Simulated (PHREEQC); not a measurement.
Part of a PHREEQC output (ion-association model, phreeqc.dat) (species under 1e-09 mol/kgw left out):

```
Initial solution 1.

-----------------------------Solution composition------------------------------

	Elements           Molality       Moles

	Cl                3.600e-03   3.600e-03
	Fe(3)             1.200e-03   1.200e-03
	S(6)              7.700e-02   7.700e-02

----------------------------Description of solution----------------------------

                                       pH  =   1.109      Charge balance
                                       pe  =   4.000
    Specific Conductance (µS/cm,  25°C)  = 31883
                        Density (g/cm³)  =   1.00205
                               Volume (L)  =   1.00568
                        Activity of water  =   0.997
                 Ionic strength (mol/kgw)  =   1.137e-01
                       Mass of water (kg)  =   1.000e+00
                 Total alkalinity (eq/kg)  =  -1.564e-01
                       Temperature (°C)  =  25.00
                  Electrical balance (eq)  =   9.691e-14
 Percent error, 100*(Cat-|An|)/(Cat+|An|)  =   0.00
                               Iterations  =  14
                                  Total H  = 1.111664e+02
                                  Total O  = 5.581422e+01

----------------------------Distribution of species----------------------------

                                               Log       Log       Log    mole V
   Species          Molality    Activity  Molality  Activity     Gamma  cm³/mol

   H+              9.480e-02   7.775e-02    -1.023    -1.109    -0.086      0.00
   H2O             5.551e+01   9.970e-01     1.744    -0.001     0.000     18.07
Cl            3.600e-03
   Cl-             3.598e-03   2.725e-03    -2.444    -2.565    -0.121     18.36
   FeCl+2          1.937e-06   6.988e-07    -5.713    -6.156    -0.443     (0)
   FeCl2+          1.097e-08   8.505e-09    -7.960    -8.070    -0.111     (0)
Fe(3)         1.200e-03
   FeSO4+          7.243e-04   5.614e-04    -3.140    -3.251    -0.111     (0)
   FeHSO4+2        3.255e-04   1.169e-04    -3.487    -3.932    -0.445     (0)
   Fe(SO4)2-       9.565e-05   7.404e-05    -4.019    -4.131    -0.111     (0)
   Fe+3            5.060e-05   8.492e-06    -4.296    -5.071    -0.775     (0)
   FeOH+2          1.949e-06   7.031e-07    -5.710    -6.153    -0.443     (0)
   FeCl+2          1.937e-06   6.988e-07    -5.713    -6.156    -0.443     (0)
   FeCl2+          1.097e-08   8.505e-09    -7.960    -8.070    -0.111     (0)
   Fe(OH)2+        3.825e-09   2.986e-09    -8.417    -8.525    -0.108     (0)
S(6)          7.700e-02
   HSO4-           5.887e-02   4.557e-02    -1.230    -1.341    -0.111     40.56
   SO4-2           1.689e-02   6.029e-03    -1.772    -2.220    -0.447     15.67
   FeSO4+          7.243e-04   5.614e-04    -3.140    -3.251    -0.111     (0)
   FeHSO4+2        3.255e-04   1.169e-04    -3.487    -3.932    -0.445     (0)
   Fe(SO4)2-       9.565e-05   7.404e-05    -4.019    -4.131    -0.111     (0)

------------------------------Saturation indices-------------------------------

  Phase               SI** log IAP   log K(298 K,   1 atm)

  Fe(OH)3(a)       -6.64     -1.75    4.89  Fe(OH)3
  Goethite         -0.75     -1.75   -1.00  FeOOH
  H2(g)           -10.27    -13.37   -3.10  H2
  H2O(g)           -1.50     -0.00    1.50  H2O
  Hematite          0.52     -3.49   -4.01  Fe2O3
  O2(g)           -62.75    -65.65   -2.89  O2

**For a gas, SI = log10(fugacity). Fugacity = pressure * phi / 1 atm.
  For ideal gases, phi = 1.
```

Task: What share of the S does its main species hold, and what mean charge does dissolved S carry?

Result: HSO4- holds 76 % of the S; over all its species the charge per S is -1.19.

Precipitation was switched off in this run. Examples of supersaturated solids here: Hematite (slow to form). Others may be too. Species that the database lacks are ignored. Rows of some solids may be left out of the saturation table. The pe isn't typed and stays at its default of 4, so the indices of metals, sulfur and redox gases mean little.
